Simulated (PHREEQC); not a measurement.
Part of a PHREEQC output (ion-association model, phreeqc.dat) (species under 1e-09 mol/kgw left out):

```
Initial solution 1.

-----------------------------Solution composition------------------------------

	Elements           Molality       Moles

	Cl                1.660e-04   1.660e-04
	Na                8.700e-02   8.700e-02
	S(-2)             2.000e-02   2.000e-02
	Zn                8.300e-05   8.300e-05

----------------------------Description of solution----------------------------

                                       pH  =  12.633      Charge balance
                                       pe  =   4.000
    Specific Conductance (µS/cm,  25°C)  = 14336
                        Density (g/cm³)  =   1.00076
                               Volume (L)  =   1.00286
                        Activity of water  =   0.997
                 Ionic strength (mol/kgw)  =   9.715e-02
                       Mass of water (kg)  =   1.000e+00
                 Total alkalinity (eq/kg)  =   8.700e-02
                       Temperature (°C)  =  25.00
                  Electrical balance (eq)  =  -2.390e-15
 Percent error, 100*(Cat-|An|)/(Cat+|An|)  =  -0.00
                               Iterations  =  12
                                  Total H  = 1.110791e+02
                                  Total O  = 5.556307e+01

----------------------------Distribution of species----------------------------

                                               Log       Log       Log    mole V
   Species          Molality    Activity  Molality  Activity     Gamma  cm³/mol

   OH-             5.681e-02   4.339e-02    -1.246    -1.363    -0.117     -3.74
   H2O             5.551e+01   9.972e-01     1.744    -0.001     0.000     18.07
Cl            1.660e-04
   Cl-             1.660e-04   1.276e-04    -3.780    -3.894    -0.114     18.33
Na            8.700e-02
   Na+             8.700e-02   6.845e-02    -1.060    -1.165    -0.104     -1.10
S(-2)         2.000e-02
   S-2             1.014e-02   3.851e-03    -1.994    -2.414    -0.421     (0)
   HS-             9.710e-03   7.416e-03    -2.013    -2.130    -0.117     20.87
   Zn(HS)2         6.141e-05   6.280e-05    -4.212    -4.202     0.010     (0)
   Zn(HS)3-        8.599e-06   6.732e-06    -5.066    -5.172    -0.106     (0)
   H2S             1.475e-08   1.508e-08    -7.831    -7.822     0.010     37.16
Zn            8.300e-05
   Zn(HS)2         6.141e-05   6.280e-05    -4.212    -4.202     0.010     (0)
   Zn(HS)3-        8.599e-06   6.732e-06    -5.066    -5.172    -0.106     (0)
   Zn(OH)4-2       7.440e-06   2.794e-06    -5.128    -5.554    -0.425     (0)
   Zn(OH)3-        5.253e-06   4.112e-06    -5.280    -5.386    -0.106     (0)
   Zn(OH)2         2.966e-07   3.033e-07    -6.528    -6.518     0.010     (0)

------------------------------Saturation indices-------------------------------

  Phase               SI** log IAP   log K(298 K,   1 atm)

  H2(g)           -33.32    -36.42   -3.10  H2
  H2O(g)           -1.50     -0.00    1.50  H2O
  H2S(g)           -6.77    -14.76   -7.99  H2S
  Halite           -6.63     -5.06    1.57  NaCl
  O2(g)           -16.66    -19.55   -2.89  O2
  Sphalerite        7.24     -4.38  -11.62  ZnS
  Sulfur           20.56     25.45    4.88  S
  Zn(OH)2(e)       -1.12     10.38   11.50  Zn(OH)2

**For a gas, SI = log10(fugacity). Fugacity = pressure * phi / 1 atm.
  For ideal gases, phi = 1.
```

### Question
What share of the Zn does its main species hold, and what mean charge does dissolved Zn carry?

### Answer
Zn(HS)2 holds 74 % of the Zn; over all its species the charge per Zn is -0.35.

Precipitation was switched off in this run. Examples of supersaturated solids here: Sphalerite (slow to form). Others may be too. With this much S-2 the pH rests on the database's HS-/S-2 constant; if that pK is higher, the solution is more alkaline. The database's pK near 12.9 for HS-/S-2 is now thought far too low, so its S-2 is overstated. Rows of some solids may be left out of the saturation table. The pe isn't typed and stays at its default of 4, so the indices of metals, sulfur and redox gases mean little.
